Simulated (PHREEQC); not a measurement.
Part of a PHREEQC output (ion-association model, wateq4f.dat) (species under 1e-09 mol/kgw left out):

```
Initial solution 1.

-----------------------------Solution composition------------------------------

	Elements           Molality       Moles

	Cl                5.900e-05   5.900e-05
	F                 1.400e-02   1.400e-02
	K                 5.900e-05   5.900e-05
	Na                3.800e-01   3.800e-01
	P                 1.900e-01   1.900e-01

----------------------------Description of solution----------------------------

                                       pH  =   7.750      Charge balance
                                       pe  =   4.000
                        Activity of water  =   0.990
                 Ionic strength (mol/kgw)  =   5.081e-01
                       Mass of water (kg)  =   1.000e+00
                 Total alkalinity (eq/kg)  =   1.760e-01
                       Temperature (°C)  =  20.00
                  Electrical balance (eq)  =   2.563e-12
 Percent error, 100*(Cat-|An|)/(Cat+|An|)  =   0.00
                               Iterations  =  11
                                  Total H  = 1.112164e+02
                                  Total O  = 5.626622e+01

----------------------------Distribution of species----------------------------

                                               Log       Log       Log    mole V
   Species          Molality    Activity  Molality  Activity     Gamma  cm³/mol

   OH-             5.971e-07   3.782e-07    -6.224    -6.422    -0.198     (0)
   H+              2.324e-08   1.778e-08    -7.634    -7.750    -0.116      0.00
   H2O             5.551e+01   9.905e-01     1.744    -0.004     0.000     18.05
Cl            5.900e-05
   Cl-             5.900e-05   3.803e-05    -4.229    -4.420    -0.191     (0)
F             1.400e-02
   F-              1.294e-02   8.195e-03    -1.888    -2.086    -0.198     (0)
   NaF             1.060e-03   1.192e-03    -2.975    -2.924     0.051     (0)
   HF              1.779e-07   1.999e-07    -6.750    -6.699     0.051     (0)
   HF2-            9.519e-09   6.029e-09    -8.021    -8.220    -0.198     (0)
K             5.900e-05
   K+              5.567e-05   3.588e-05    -4.254    -4.445    -0.191     (0)
   KHPO4-          3.330e-06   2.307e-06    -5.478    -5.637    -0.159     (0)
Na            3.800e-01
   Na+             3.555e-01   2.527e-01    -0.449    -0.597    -0.148     (0)
   NaHPO4-         2.345e-02   1.624e-02    -1.630    -1.789    -0.159     (0)
   NaF             1.060e-03   1.192e-03    -2.975    -2.924     0.051     (0)
P             1.900e-01
   HPO4-2          1.525e-01   3.297e-02    -0.817    -1.482    -0.665     (0)
   NaHPO4-         2.345e-02   1.624e-02    -1.630    -1.789    -0.159     (0)
   H2PO4-          1.402e-02   9.715e-03    -1.853    -2.013    -0.159     (0)
   PO4-3           2.369e-05   7.551e-07    -4.625    -6.122    -1.497     (0)
   KHPO4-          3.330e-06   2.307e-06    -5.478    -5.637    -0.159     (0)
   H3PO4           2.130e-08   2.394e-08    -7.672    -7.621     0.051     (0)

------------------------------Saturation indices-------------------------------

  Phase               SI** log IAP   log K(293 K,   1 atm)

  H2(g)           -23.50    -26.63   -3.13  H2
  H2O(g)           -1.65     -0.00    1.64  H2O
  Halite           -6.59     -5.02    1.57  NaCl
  O2(g)           -37.92    -40.77   -2.85  O2

**For a gas, SI = log10(fugacity). Fugacity = pressure * phi / 1 atm.
  For ideal gases, phi = 1.
```

Task: What share of the F does its main species hold, and what mean charge does dissolved F carry?

Result: F- holds 92 % of the F; over all its species the charge per F is -0.92.

This is a speciation only: nothing precipitates in the calculation. Species that the database lacks are ignored. H3PO4, which wateq4f.dat lacks, is added to it with the constant of phreeqc.dat. Rows of some solids may be left out of the saturation table. The pe isn't typed and stays at its default of 4, so the indices of metals, sulfur and redox gases mean little.
